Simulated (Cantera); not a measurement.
A perfectly stirred reactor is fed with C2H6 : O2 : N2 : H2O = 1 : 5.47 : 20.6 : 2.8 (molar parts), equivalence ratio 0.64, at 1500 Torr; it is adiabatic with a 475 K inlet, and is followed from long to short residence time, starting on the burning branch (τ in s: 0.028, 0.016, 0.009, 0.0051, 0.0029, 0.0017, 0.00095, 0.00054, 0.00031, 0.00018, 0.0001, 5.8e-05).

Computed with Cantera and GRI-Mech 3.0 (53 species, 325 reactions).

Q: What does this change do: inlet temperature 475 to 823 K?

A: 
| quantity | before | after |
|---|---|---|
| blow-out, bracketed by the residence times tried | burning at 0.180 ms, out at 0.100 ms | burning at 58.0 µs, the shortest tried |
| x(C2H6) at τ = 28.0 ms | 2.64e-6 | 7.40e-7 |
| x(O2) at τ = 28.0 ms | 0.0649 | 0.0645 |
| x(H2O) at τ = 28.0 ms | 0.190 | 0.189 |
| x(H2O2) at τ = 28.0 ms | 2.05e-7 | 1.67e-7 |
| x(CH2CO) at τ = 28.0 ms | 4.08e-6 | 8.42e-7 |
| x(C2H6) at τ = 0.950 ms | 3.01e-5 | 1.13e-5 |
| x(O2) at τ = 0.950 ms | 0.0671 | 0.0659 |
| x(H2O) at τ = 0.950 ms | 0.187 | 0.185 |
| x(H2O2) at τ = 0.950 ms | 7.92e-7 | 4.17e-7 |
| x(CH2CO) at τ = 0.950 ms | 3.18e-5 | 1.32e-5 |

Q: What does this change do: C2H6 1 to 1.6 parts?

A: 
```
quantity                                                                        before                                   after
------------------------------------------------  ------------------------------------  --------------------------------------
blow-out, bracketed by the residence times tried  burning at 0.180 ms, out at 0.100 ms  burning at 58.0 µs, the shortest tried
x(C2H6) at τ = 28.0 ms                                                         2.64e-6                                 5.00e-7
x(O2) at τ = 28.0 ms                                                            0.0649                                 0.00423
x(H2O) at τ = 28.0 ms                                                            0.190                                   0.232
x(H2O2) at τ = 28.0 ms                                                         2.05e-7                                 1.06e-7
x(CH2CO) at τ = 28.0 ms                                                        4.08e-6                                 3.45e-7
x(C2H6) at τ = 0.950 ms                                                        3.01e-5                                 1.09e-5
x(O2) at τ = 0.950 ms                                                           0.0671                                  0.0113
x(H2O) at τ = 0.950 ms                                                           0.187                                   0.222
x(H2O2) at τ = 0.950 ms                                                        7.92e-7                                 3.16e-7
x(CH2CO) at τ = 0.950 ms                                                       3.18e-5                                 5.63e-6
```

Q: What does this change do: inlet temperature 475 to 698 K?

A: 
```json
[
 {"quantity": "blow-out, bracketed by the residence times tried", "before": "burning at 0.180 ms, out at 0.100 ms", "after": "burning at 0.100 ms, out at 58.0 µs"},
 {"quantity": "x(C2H6) at τ = 28.0 ms", "before": "2.64e-6", "after": "1.22e-6"},
 {"quantity": "x(O2) at τ = 28.0 ms", "before": "0.0649", "after": "0.0646"},
 {"quantity": "x(H2O) at τ = 28.0 ms", "before": "0.190", "after": "0.190"},
 {"quantity": "x(H2O2) at τ = 28.0 ms", "before": "2.05e-7", "after": "1.59e-7"},
 {"quantity": "x(CH2CO) at τ = 28.0 ms", "before": "4.08e-6", "after": "1.58e-6"},
 {"quantity": "x(C2H6) at τ = 0.950 ms", "before": "3.01e-5", "after": "1.57e-5"},
 {"quantity": "x(O2) at τ = 0.950 ms", "before": "0.0671", "after": "0.0662"},
 {"quantity": "x(H2O) at τ = 0.950 ms", "before": "0.187", "after": "0.186"},
 {"quantity": "x(H2O2) at τ = 0.950 ms", "before": "7.92e-7", "after": "5.09e-7"},
 {"quantity": "x(CH2CO) at τ = 0.950 ms", "before": "3.18e-5", "after": "1.83e-5"}
]
```
